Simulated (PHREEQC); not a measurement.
Predominance of Ag at 25 °C: total Ag 0.003 mol/kgw, in an inert sodium salt; pH is set by adding NaOH or an inert acid, and the ionic strength runs from 0.013 to 0.15 mol/kgw over the map. No CO2 enters from the air. The second axis is pe, inside the stability field of water, with full redox equilibrium. The run lets Ag2O, AgMetal precipitate or redissolve, and no other solid.  Each point names the form that holds most of the Ag.

All values are PHREEQC results (ion-association model, wateq4f.dat), not measurements.

Task: Which form predominates at each of these points? (1) pH 2, pe 12 (Eh 0.71 V); (2) pH 10, pe 6 (Eh 0.35 V); (3) pH 8, pe -1 (Eh -0.06 V); (4) pH 5, pe 13 (Eh 0.77 V).

Result: (1) Ag+; (2) AgMetal (solid); (3) AgMetal (solid); (4) Ag+.

Phases and species missing from the database can't appear, and slow reactions may keep a real system off this map.
